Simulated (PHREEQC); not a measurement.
PHREEQC input (Pitzer model, pitzer.dat):

```
SOLUTION 1
  temp 25
  units mol/kgw
  pH 7 charge
  S(6) 4.7
  Na 3
END
```

Output (species under 1e-10 mol/kgw left out):

```
Initial solution 1.

-----------------------------Solution composition------------------------------

	Elements           Molality       Moles

	Na                3.000e+00   3.000e+00
	S(6)              4.700e+00   4.700e+00

----------------------------Description of solution----------------------------

                                       pH  =  -1.132      Charge balance
                                       pe  =   4.000
    Specific Conductance (µS/cm,  25°C)  = 395969
                        Density (g/cm³)  =   1.27917
                               Volume (L)  =   1.19368
                        Activity of water  =   0.797
                 Ionic strength (mol/kgw)  =   6.070e+00
                       Mass of water (kg)  =   1.000e+00
                 Total alkalinity (eq/kg)  =  -6.400e+00
                       Temperature (°C)  =  25.00
                  Electrical balance (eq)  =  -6.923e-09
 Percent error, 100*(Cat-|An|)/(Cat+|An|)  =  -0.00
                               Iterations  =  23
                         Gamma iterations  =   6
                      Osmotic coefficient  =   1.25045
                         Density of water  =   0.99704
                                  Total H  = 1.174124e+02
                                  Total O  = 7.430622e+01

----------------------------Distribution of species----------------------------

                                                    MacInnes  MacInnes
                                MacInnes       Log       Log       Log    mole V
   Species          Molality    Activity  Molality  Activity     Gamma  cm³/mol

   H+              2.385e+00   1.356e+01     0.377     1.132     0.755      0.00
   H2O             5.551e+01   7.968e-01     1.744    -0.099     0.000     18.07
Na            3.000e+00
   Na+             3.000e+00   4.053e+00     0.477     0.608     0.131      1.27
S(6)          4.700e+00
   HSO4-           4.015e+00   2.349e+00     0.604     0.371    -0.233     42.05
   SO4-2           6.851e-01   1.819e-03    -0.164    -2.740    -2.576     26.40

------------------------------Saturation indices-------------------------------

  Phase               SI** log IAP   log K(298 K,   1 atm)

  H2O(g)           -1.60     -0.10    1.50  H2O
  Mirabilite       -1.27     -2.51   -1.24  Na2SO4:10H2O
  Thenardite       -1.22     -1.52   -0.30  Na2SO4

**For a gas, SI = log10(fugacity). Fugacity = pressure * phi / 1 atm.
  For ideal gases, phi = 1.
```

No solid was allowed to form. In brines, pH and single-ion activities rest on the MacInnes convention. Rows of some solids may be left out of the saturation table. The pe isn't typed and stays at its default of 4, so the indices of metals, sulfur and redox gases mean little.
